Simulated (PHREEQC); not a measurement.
PHREEQC input (ion-association model, phreeqc.dat):

```
SOLUTION 1
  temp 21
  units mol/kgw
  pH 7 charge
  K 0.0294
  Si 0.0072
END
```

Output (species under 1e-12 mol/kgw left out):

```
Initial solution 1.

-----------------------------Solution composition------------------------------

	Elements           Molality       Moles

	K                 2.940e-02   2.940e-02
	Si                7.200e-03   7.200e-03

----------------------------Description of solution----------------------------

                                       pH  =  12.379      Charge balance
                                       pe  =   4.000
    Specific Conductance (µS/cm,  21°C)  = 5144
                        Density (g/cm³)  =   0.99983
                               Volume (L)  =   1.00236
                        Activity of water  =   0.999
                 Ionic strength (mol/kgw)  =   3.058e-02
                       Mass of water (kg)  =   1.000e+00
                 Total alkalinity (eq/kg)  =   2.940e-02
                       Temperature (°C)  =  21.00
                  Electrical balance (eq)  =  -1.928e-11
 Percent error, 100*(Cat-|An|)/(Cat+|An|)  =  -0.00
                               Iterations  =   9
                                  Total H  = 1.110539e+02
                                  Total O  = 5.555605e+01

----------------------------Distribution of species----------------------------

                                               Log       Log       Log    mole V
   Species          Molality    Activity  Molality  Activity     Gamma  cm³/mol

   OH-             2.103e-02   1.775e-02    -1.677    -1.751    -0.074     -4.12
   H2O             5.551e+01   9.990e-01     1.744    -0.000     0.000     18.05
K             2.940e-02
   K+              2.940e-02   2.483e-02    -1.532    -1.605    -0.073      8.99
Si            7.200e-03
   H3SiO4-         6.000e-03   5.083e-03    -2.222    -2.294    -0.072     28.00
   H2SiO4-2        1.183e-03   6.345e-04    -2.927    -3.198    -0.271     (0)
   H4SiO4          1.648e-05   1.660e-05    -4.783    -4.780     0.003     52.43

------------------------------Saturation indices-------------------------------

  Phase               SI** log IAP   log K(294 K,   1 atm)

  Chalcedony       -1.18     -4.78   -3.60  SiO2
  H2(g)           -32.80    -35.89   -3.09  H2
  H2O(g)           -1.61     -0.00    1.61  H2O
  O2(g)           -19.04    -21.91   -2.86  O2
  Quartz           -0.74     -4.78   -4.04  SiO2
  SiO2(a)          -2.03     -4.78   -2.75  SiO2

**For a gas, SI = log10(fugacity). Fugacity = pressure * phi / 1 atm.
  For ideal gases, phi = 1.
```

This is a speciation only: nothing precipitates in the calculation. Complexes and solids missing from the database can't appear. Rows of some solids may be left out of the saturation table. The pe isn't typed and stays at its default of 4, so the indices of metals, sulfur and redox gases mean little. The printed conductance leaves out ions that have no diffusion coefficient in the database.
